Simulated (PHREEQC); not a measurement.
Part of a PHREEQC output (ion-association model, wateq4f.dat) (species under 1e-09 mol/kgw left out):

```
Initial solution 1.

-----------------------------Solution composition------------------------------

	Elements           Molality       Moles

	K                 6.200e-03   6.200e-03
	N(-3)             3.300e-03   3.300e-03
	P                 6.200e-03   6.200e-03

----------------------------Description of solution----------------------------

                                       pH  =   7.108      Charge balance
                                       pe  =   4.000
                        Activity of water  =   1.000
                 Ionic strength (mol/kgw)  =   1.271e-02
                       Mass of water (kg)  =   1.000e+00
                 Total alkalinity (eq/kg)  =   3.300e-03
                       Temperature (°C)  =  25.00
                  Electrical balance (eq)  =   3.286e-12
 Percent error, 100*(Cat-|An|)/(Cat+|An|)  =   0.00
                               Iterations  =   7
                                  Total H  = 1.110347e+02
                                  Total O  = 5.553102e+01

----------------------------Distribution of species----------------------------

                                               Log       Log       Log    mole V
   Species          Molality    Activity  Molality  Activity     Gamma  cm³/mol

   OH-             1.442e-07   1.282e-07    -6.841    -6.892    -0.051     (0)
   H+              8.619e-08   7.805e-08    -7.065    -7.108    -0.043      0.00
   H2O             5.551e+01   9.997e-01     1.744    -0.000     0.000     18.07
K             6.200e-03
   K+              6.175e-03   5.495e-03    -2.209    -2.260    -0.051     (0)
   KHPO4-          2.490e-05   2.230e-05    -4.604    -4.652    -0.048     (0)
N(-3)         3.300e-03
   NH4+            3.279e-03   2.924e-03    -2.484    -2.534    -0.050     (0)
   NH3             2.135e-05   2.135e-05    -4.671    -4.671     0.000     (0)
P             6.200e-03
   HPO4-2          3.254e-03   2.081e-03    -2.488    -2.682    -0.194     (0)
   H2PO4-          2.921e-03   2.616e-03    -2.534    -2.582    -0.048     (0)
   KHPO4-          2.490e-05   2.230e-05    -4.604    -4.652    -0.048     (0)
   PO4-3           3.285e-08   1.202e-08    -7.483    -7.920    -0.437     (0)
   H3PO4           2.997e-08   3.006e-08    -7.523    -7.522     0.001     (0)

------------------------------Saturation indices-------------------------------

  Phase               SI** log IAP   log K(298 K,   1 atm)

  H2(g)           -22.22    -25.37   -3.15  H2
  H2O(g)           -1.51     -0.00    1.51  H2O
  NH3(g)           -6.44     -4.67    1.77  NH3
  O2(g)           -38.76    -41.65   -2.89  O2

**For a gas, SI = log10(fugacity). Fugacity = pressure * phi / 1 atm.
  For ideal gases, phi = 1.
```

Problem. What share of the P does its main species hold, and what mean charge does dissolved P carry?

Solution. HPO4-2 holds 52 % of the P; over all its species the charge per P is -1.52.

No solid was allowed to form. Complexes and solids missing from the database can't appear. H3PO4, which wateq4f.dat lacks, is added to it with the constant of phreeqc.dat. Rows of some solids may be left out of the saturation table. The pe isn't typed and stays at its default of 4, so the indices of metals, sulfur and redox gases mean little.
